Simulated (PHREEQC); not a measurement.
Part of a PHREEQC output (ion-association model, phreeqc.dat) (species under 1e-09 mol/kgw left out):

```
Initial solution 1.

-----------------------------Solution composition------------------------------

	Elements           Molality       Moles

	F                 3.100e-01   3.100e-01
	N(-3)             6.500e-02   6.500e-02
	P                 1.300e-02   1.300e-02

----------------------------Description of solution----------------------------

                                       pH  =   2.266      Charge balance
                                       pe  =   4.000
    Specific Conductance (µS/cm,  25°C)  = 7877
                        Density (g/cm³)  =   1.00060
                               Volume (L)  =   1.00798
                        Activity of water  =   0.994
                 Ionic strength (mol/kgw)  =   7.146e-02
                       Mass of water (kg)  =   1.000e+00
                 Total alkalinity (eq/kg)  =  -2.580e-01
                       Temperature (°C)  =  25.00
                  Electrical balance (eq)  =   4.036e-11
 Percent error, 100*(Cat-|An|)/(Cat+|An|)  =   0.00
                               Iterations  =   8
                                  Total H  = 1.115564e+02
                                  Total O  = 5.555822e+01

----------------------------Distribution of species----------------------------

                                               Log       Log       Log    mole V
   Species          Molality    Activity  Molality  Activity     Gamma  cm³/mol

   H+              6.455e-03   5.417e-03    -2.190    -2.266    -0.076      0.00
   H2O             5.551e+01   9.938e-01     1.744    -0.003     0.000     18.07
F             3.100e-01
   HF              2.176e-01   2.212e-01    -0.662    -0.655     0.007     12.50
   F-              3.462e-02   2.723e-02    -1.461    -1.565    -0.104     -1.09
   HF2-            2.888e-02   2.312e-02    -1.539    -1.636    -0.097     22.28
N(-3)         6.500e-02
   NH4+            6.500e-02   5.025e-02    -1.187    -1.299    -0.112     18.14
   NH3             5.200e-09   5.286e-09    -8.284    -8.277     0.007     24.42
P             1.300e-02
   H2PO4-          7.955e-03   6.430e-03    -2.099    -2.192    -0.092     33.51
   H3PO4           5.044e-03   5.128e-03    -2.297    -2.290     0.007     47.41
   HPO4-2          1.764e-07   7.369e-08    -6.754    -7.133    -0.379      7.60

------------------------------Saturation indices-------------------------------

  Phase               SI** log IAP   log K(298 K,   1 atm)

  H2(g)           -12.58    -15.68   -3.10  H2
  H2O(g)           -1.51     -0.00    1.50  H2O
  NH3(g)          -10.07     -8.28    1.80  NH3
  O2(g)           -58.13    -61.02   -2.89  O2

**For a gas, SI = log10(fugacity). Fugacity = pressure * phi / 1 atm.
  For ideal gases, phi = 1.
```

What share of the F does its main species hold, and what mean charge does dissolved F carry?

HF holds 70 % of the F; over all its species the charge per F is -0.20.

No solid was allowed to form. Rows of some solids may be left out of the saturation table. The pe isn't typed and stays at its default of 4, so the indices of metals, sulfur and redox gases mean little. The printed conductance leaves out ions that have no diffusion coefficient in the database.
